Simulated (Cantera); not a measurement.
Source: NASA polynomial tables (part measured, part estimated), evaluated in Cantera. Values are per mole of reaction as written; species without (g) are pure solids or liquids, kept so even where they would boil at 1 bar.

NO2(g) + Zr → N(g) + ZrO2

```json
[
 {"T (K)": "1550", "ΔH° (kJ)": "-638.2", "ΔS° (J/K)": "-48.9", "ΔG° (kJ)": "-562.4", "log10 K": "18.95"},
 {"T (K)": "1600", "ΔH° (kJ)": "-637.8", "ΔS° (J/K)": "-48.6", "ΔG° (kJ)": "-560.0", "log10 K": "18.28"},
 {"T (K)": "1650", "ΔH° (kJ)": "___", "ΔS° (J/K)": "___", "ΔG° (kJ)": "___", "log10 K": "___"},
 {"T (K)": "1700", "ΔH° (kJ)": "___", "ΔS° (J/K)": "___", "ΔG° (kJ)": "___", "log10 K": "___"},
 {"T (K)": "1750", "ΔH° (kJ)": "-636.8", "ΔS° (J/K)": "-48.0", "ΔG° (kJ)": "-552.8", "log10 K": "16.50"},
 {"T (K)": "1800", "ΔH° (kJ)": "-636.5", "ΔS° (J/K)": "-47.9", "ΔG° (kJ)": "-550.4", "log10 K": "15.97"},
 {"T (K)": "1850", "ΔH° (kJ)": "-636.2", "ΔS° (J/K)": "-47.7", "ΔG° (kJ)": "-548.0", "log10 K": "15.47"},
 {"T (K)": "1900", "ΔH° (kJ)": "-636.0", "ΔS° (J/K)": "-47.6", "ΔG° (kJ)": "-545.6", "log10 K": "15.00"},
 {"T (K)": "1950", "ΔH° (kJ)": "-635.8", "ΔS° (J/K)": "-47.5", "ΔG° (kJ)": "-543.2", "log10 K": "14.55"},
 {"T (K)": "2000", "ΔH° (kJ)": "-635.7", "ΔS° (J/K)": "-47.4", "ΔG° (kJ)": "-540.8", "log10 K": "14.12"}
]
```

Q: Complete the blanks.

A: 
- 1650, ΔH° (kJ): -637.4
- 1650, ΔS° (J/K): -48.4
- 1650, ΔG° (kJ): -557.6
- 1650, log10 K: 17.65
- 1700, ΔH° (kJ): -637.1
- 1700, ΔS° (J/K): -48.2
- 1700, ΔG° (kJ): -555.2
- 1700, log10 K: 17.06
